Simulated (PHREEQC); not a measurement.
PHREEQC input (ion-association model, wateq4f.dat):

```
SOLUTION 1
  temp 25
  units mol/kgw
  pH 7 charge
  I 0.0063
  K 0.0063
END
```

Output (species under 1e-12 mol/kgw left out):

```
Initial solution 1.

-----------------------------Solution composition------------------------------

	Elements           Molality       Moles

	I                 6.300e-03   6.300e-03
	K                 6.300e-03   6.300e-03

----------------------------Description of solution----------------------------

                                       pH  =   6.998      Charge balance
                                       pe  =   4.000
                        Activity of water  =   1.000
                 Ionic strength (mol/kgw)  =   6.300e-03
                       Mass of water (kg)  =   1.000e+00
                 Total alkalinity (eq/kg)  =  -1.570e-19
                       Temperature (°C)  =  25.00
                  Electrical balance (eq)  =   1.770e-13
 Percent error, 100*(Cat-|An|)/(Cat+|An|)  =   0.00
                               Iterations  =   3
                                  Total H  = 1.110124e+02
                                  Total O  = 5.550622e+01

----------------------------Distribution of species----------------------------

                                               Log       Log       Log    mole V
   Species          Molality    Activity  Molality  Activity     Gamma  cm³/mol

   H+              1.084e-07   1.005e-07    -6.965    -6.998    -0.033      0.00
   OH-             1.084e-07   9.955e-08    -6.965    -7.002    -0.037     (0)
   H2O             5.551e+01   9.998e-01     1.744    -0.000     0.000     18.07
I             6.300e-03
   I-              6.300e-03   5.792e-03    -2.201    -2.237    -0.037     (0)
K             6.300e-03
   K+              6.300e-03   5.785e-03    -2.201    -2.238    -0.037     (0)

------------------------------Saturation indices-------------------------------

  Phase               SI** log IAP   log K(298 K,   1 atm)

  H2(g)           -22.00    -25.15   -3.15  H2
  H2O(g)           -1.51     -0.00    1.51  H2O
  O2(g)           -39.20    -42.09   -2.89  O2

**For a gas, SI = log10(fugacity). Fugacity = pressure * phi / 1 atm.
  For ideal gases, phi = 1.
```

No solid was allowed to form. Species that the database lacks are ignored. Rows of some solids may be left out of the saturation table. The pe isn't typed and stays at its default of 4, so the indices of metals, sulfur and redox gases mean little.
